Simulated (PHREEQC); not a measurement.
PHREEQC input (ion-association model, phreeqc.dat):

```
SOLUTION 1
  temp 25
  units mol/kgw
  pH 7 charge
  P 0.01
  C(4) 0.035
  Na 0.07
  Cl 0.00019
  K 0.00019
SOLUTION 2
  temp 25
  units mol/kgw
  pH 7 charge
  K 0.037
  Si 0.00099
END
SELECTED_OUTPUT 1
  -reset false
  -pH true
  -pe true
  -ionic_strength true
  -water true
  -totals C Cl K Na P Si C(-4) C(4)
  -molalities H+ Na+ K+ H4SiO4 Cl- CO3-2 PO4-3 OH- O2 HCO3-
    CO2 (CO2)2 HPO4-2 H2PO4- H3PO4 NaOH NaCO3- NaHCO3 NaHPO4- KHPO4-
    H3SiO4- H2SiO4-2
  -saturation_indices Chalcedony Halite Sylvite
PRINT
  -reset false
MIX 1
  1 1
  2 0
EQUILIBRIUM_PHASES 1
  O2(g) -0.68 10
END
# ... the last block is repeated for the other 10 points of share of solution B
```

Selected output (columns that matter, 11 of 11 rows; share of solution B added in front):

```
share of solution B	pH	mu	C	Cl	K	Na	P	Si	m_H+	m_Na+	m_K+	si_Chalcedony	si_Halite	si_Sylvite
0	9.7409	0.08407	0.035	0.00019	0.00019	0.07	0.01	0	2.1812e-10	0.06421	0.00018866	-1000	-6.6917	-8.5637
0.1	9.9534	0.081604	0.031498	0.00017099	0.0038708	0.062996	0.0089994	9.8994e-05	1.3355e-10	0.057173	0.003846	-0.8786	-6.7858	-7.2978
0.2	10.22	0.079384	0.027996	0.00015198	0.007551	0.055993	0.007999	0.00019798	7.225e-11	0.050261	0.007508	-0.7635	-6.891	-7.0562
0.3	10.618	0.077492	0.024495	0.00013298	0.011231	0.048991	0.0069987	0.00029695	2.882e-11	0.043545	0.011176	-0.9192	-7.0096	-6.9396
0.4	11.232	0.075895	0.020995	0.00011398	0.014911	0.041991	0.0059987	0.00039591	7.013e-12	0.037318	0.014858	-1.3755	-7.1421	-6.8813
0.5	11.684	0.072855	0.017496	9.498e-05	0.018591	0.034993	0.0049989	0.0004949	2.4692e-12	0.031484	0.01855	-1.7375	-7.2923	-6.8609
0.6	11.952	0.067778	0.013997	7.5986e-05	0.022272	0.027995	0.0039993	0.00059389	1.3279e-12	0.02558	0.022242	-1.9416	-7.4744	-6.8734
0.7	12.133	0.061378	0.010499	5.6992e-05	0.025953	0.020997	0.0029996	0.0006929	8.701e-13	0.019521	0.025932	-2.0726	-7.71	-6.9243
0.8	12.269	0.054088	0.0069993	3.7996e-05	0.029635	0.013999	0.0019998	0.00079192	6.3294e-13	0.013276	0.029621	-2.1654	-8.0451	-7.0334
0.9	12.377	0.046058	0.0034998	1.8999e-05	0.033317	0.0069997	0.00099995	0.00089096	4.8951e-13	0.0067971	0.03331	-2.2357	-8.6265	-7.2722
1	12.468	0.037244	0	0	0.037	0	0	0.00099	3.9304e-13	0	0.037	-2.2911	-1000	-1000
```

Complexes and solids missing from the database can't appear.
